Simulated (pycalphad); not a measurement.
# Effect of Al content in Si-Al

Source of the numbers: pycalphad with the COST 507 light-alloy database (1999); pressure 1 atm. The data set is of 1999 and partly superseded. Amounts are mole fractions of atoms.

```
alloy              liquidus (°C)   first solid  solidus (°C)             phases at 277 °C
-----------------  -------------  ------------  ------------  ---------------------------
Si-18.15Al (wt.%)           1316  diamond (Si)           577  diamond (Si) 0.81, fcc 0.19
Si-36.57Al (wt.%)           1180  diamond (Si)           577  diamond (Si) 0.62, fcc 0.38
Si-74.24Al (wt.%)            ___  diamond (Si)           577                          ___
```

Question: Complete the blanks.

Answer: 
- Si-74.24Al (wt.%), liquidus (°C): 767
- Si-74.24Al (wt.%), phases at 277 °C: fcc 0.75, diamond (Si) 0.25
